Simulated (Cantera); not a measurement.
A closed system holds: 1 mol SiHCl3, 0.033 mol C2H4, 5.5 mol H2.

Equilibrium computed with Cantera from the NASA thermochemical tables; the gas is ideal and each condensed phase is pure. Candidate condensed phases: C, C6H6, C7H8, C8H18, Si, SiC; 109 gas species. Mutual solubility and eutectic melting of coexisting phases are not modelled. The tables' values for SiCl3 are old estimates. Rates play no part.

Question: What condenses at these points (T in °C, P in Pa): (1950, 100000); (1700, 270); (2100, 100); (1700, 100); (1800, 5200); (1700, 14000)?

Answer: 
| T (°C) | P in Pa | condensed phases | Si condensed (%) |
|---|---|---|---|
| 1950 | 100000 | Si + SiC | 22.5 |
| 1700 | 270 | SiC | 6.4 |
| 2100 | 100 | gas only | 0.0 |
| 1700 | 100 | SiC | 6.2 |
| 1800 | 5200 | Si + SiC | 17.4 |
| 1700 | 14000 | Si + SiC | 16.9 |
